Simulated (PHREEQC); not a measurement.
**Acid mine or pickling water: an equilibrium model**

Model water analysis in mg/L, 50 °C, pH 3.88, pe 10.2:

```tsv
constituent	mg/L
Na	221
K	214
Ca	335
Mg	72.8
Cl	490
S(6) as SO4	1210
Zn	2.27
```

Valence states are taken as typed.

All values are PHREEQC results (ion-association model, wateq4f.dat), not measurements.

Q: Give the saturation index SI = log(IAP/K) of Gypsum (CaSO4:2H2O), Epsomite (MgSO4:7H2O), Halite (NaCl), Goslarite (ZnSO4:7H2O), before anything precipitates. Which could form?

A: Gypsum -0.37; Epsomite -3.53; Halite -5.70; Goslarite -5.63. All of them are undersaturated. (pH 3.88.)

At this temperature some constants are extrapolated from 25 °C, and those without enthalpy data are left unchanged.
